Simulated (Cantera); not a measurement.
Input: 1 mol acetone, 1 mol O₂, 0.18 mol N₂, at 2675 K and 0.113 Torr.

Equilibrium computed with Cantera from the NASA thermochemical tables; the gas is ideal and each condensed phase is pure. Candidate condensed phases: C, C₆H₆, C₇H₈, C₈H₁₈, H₂O; 136 gas species. The feed counts by its element totals alone. Kinetics and transport are ignored.

Base state: H 0.624, CO 0.334, H₂ 0.0219, N₂ 0.0200, N 1.54e-5 (mole fractions); condensed: gas only.

**Question.** What changes in the equilibrium state with this change: O₂ from 1 to 0.036 mol?

**Answer.** 
| species | before | after |
|---|---|---|
| H | 0.624 | 0.738 |
| CO | 0.334 | 0.144 |
| C₃ | <1e-9 | 0.0420 |
| C | 3.95e-6 | 0.0105 |
| H₂ | 0.0219 | 0.0306 |
| N₂ | 0.0200 | 0.0203 |
| C₂ | <1e-9 | 0.00400 |
| C₂H | <1e-9 | 0.00161 |
| C(graphite), mol | 0 | 0.750 |
